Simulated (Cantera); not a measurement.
**Stirred combustor or abatement burner**

A perfectly stirred reactor is fed with 5.31 % C2H4, 19.9 % O2, 74.8 % N2, at 1900000 Pa; it is adiabatic with a 750 K inlet, and is followed from long to short residence time, starting on the burning branch (τ in s: 0.36, 0.11, 0.031, 0.0092, 0.0027, 0.0008, 0.00023, 6.9e-05, 2e-05, 6e-06).

Cantera simulation using GRI-Mech 3.0 (53 species, 325 reactions); the numbers are that mechanism's predictions, not measurements. GRI-Mech 3.0 was tuned for natural gas; its chemistry of ethylene as a main component is partial and can be far from experiment. The pressure lies above the range GRI-Mech 3.0 was tuned for (to about 10 atm).

| τ (s) | T (K) | x C2H4 | x O2 | x CH3 | x CH2O | x C2H6 |
|---|---|---|---|---|---|---|
| 0.36 | 2484 | 1.76e-8 | 0.0362 | 2.28e-9 | 1.99e-9 | <1e-12 |
| 0.11 | 2485 | 5.76e-8 | 0.0364 | 7.44e-9 | 6.45e-9 | <1e-12 |
| 0.031 | 2486 | 2.02e-7 | 0.0367 | 2.62e-8 | 2.27e-8 | <1e-12 |
| 0.0092 | 2488 | 6.66e-7 | 0.0376 | 8.71e-8 | 7.59e-8 | <1e-12 |
| 0.0027 | 2490 | 2.17e-6 | 0.0389 | 2.88e-7 | 2.53e-7 | 1.50e-12 |
| 0.00080 | 2486 | 6.86e-6 | 0.0403 | 9.23e-7 | 8.15e-7 | 6.40e-12 |
| 0.00023 | 2465 | 2.08e-5 | 0.0419 | 2.86e-6 | 2.53e-6 | 3.62e-11 |
| 6.9e-5 | 2417 | 5.44e-5 | 0.0446 | 7.79e-6 | 6.84e-6 | 2.22e-10 |
| 2.0e-5 | 2325 | 0.000141 | 0.0494 | 2.11e-5 | 1.83e-5 | 1.63e-9 |
| 6.0e-6 | 2180 | 0.000416 | 0.0584 | 6.20e-5 | 5.40e-5 | 1.85e-8 |
x: mole fraction; the columns are a selection and need not sum to one.
